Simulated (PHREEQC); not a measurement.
A made-up water analysis in mg/kgw, 25 °C, pH 3.09, pe 8:

```csv
constituent,mg/kgw
Na,319
K,19.3
Ca,779
Mg,70
Cl,637
S(6) as SO4,2080
Pb,40
Ba,2.75
```

Valence states are taken as typed.

Equilibrium calculation in PHREEQC: ion-association model, phreeqc.dat.

No solid was allowed to form.

What ionic strength, density does the model give?

ionic strength 0.0758 mol/kgw; density 1.001 g/cm³.

In which forms is K present?

K+ 96 %, KSO4- 3.7 % of the K.

The solution is supersaturated, for example in Barite, Anglesite, so a real one may precipitate; this is no full list. Complexes and solids missing from the database can't appear.
